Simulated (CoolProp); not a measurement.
A single-stage vapour-compression cycle with the fluid: evaporating at 246.15 K (dew point), condensing at 312.15 K (bubble point), superheat 0 K, subcooling 5 K, compressor efficiency 0.7, no pressure losses. The same conditions are run with several fluids, on thermodynamics alone (safety and materials aside).

Computed with CoolProp (reference Helmholtz-energy equation of state of each fluid (R404A: Lemmon 2003; R1234ze(E): Thol 2016; R134a: Tillner-Roth 1994; propane: Lemmon 2009; R245fa: Akasaka 2015; CH2F2 (R32): Tillner-Roth 1997)). Blends and air are pseudo-pure fits.

```json
[
 {"fluid": "R404A", "cooling COP": "1.71", "pressure ratio": "?", "discharge temperature (K)": "335.5", "refrigerating effect (kJ/kg)": "?", "volumetric capacity (kJ/m³)": "1200"},
 {"fluid": "R1234ze(E)", "cooling COP": "1.91", "pressure ratio": "10.6", "discharge temperature (K)": "?", "refrigerating effect (kJ/kg)": "119", "volumetric capacity (kJ/m³)": "482"},
 {"fluid": "R134a", "cooling COP": "1.95", "pressure ratio": "10.2", "discharge temperature (K)": "?", "refrigerating effect (kJ/kg)": "135", "volumetric capacity (kJ/m³)": "680"},
 {"fluid": "propane", "cooling COP": "1.92", "pressure ratio": "7.10", "discharge temperature (K)": "341.0", "refrigerating effect (kJ/kg)": "254", "volumetric capacity (kJ/m³)": "1100"},
 {"fluid": "R245fa", "cooling COP": "?", "pressure ratio": "?", "discharge temperature (K)": "?", "refrigerating effect (kJ/kg)": "140", "volumetric capacity (kJ/m³)": "123"},
 {"fluid": "CH2F2 (R32)", "cooling COP": "1.91", "pressure ratio": "7.83", "discharge temperature (K)": "?", "refrigerating effect (kJ/kg)": "244", "volumetric capacity (kJ/m³)": "2100"}
]
```

**Question.** Some entries are withheld; supply them.

**Answer.** 
- R404A, pressure ratio: 7.81
- R404A, refrigerating effect (kJ/kg): 101
- R1234ze(E), discharge temperature (K): 329.8
- R134a, discharge temperature (K): 342.4
- R245fa, cooling COP: 2.03
- R245fa, pressure ratio: 18.4
- R245fa, discharge temperature (K): 333.0
- CH2F2 (R32), discharge temperature (K): 405.2
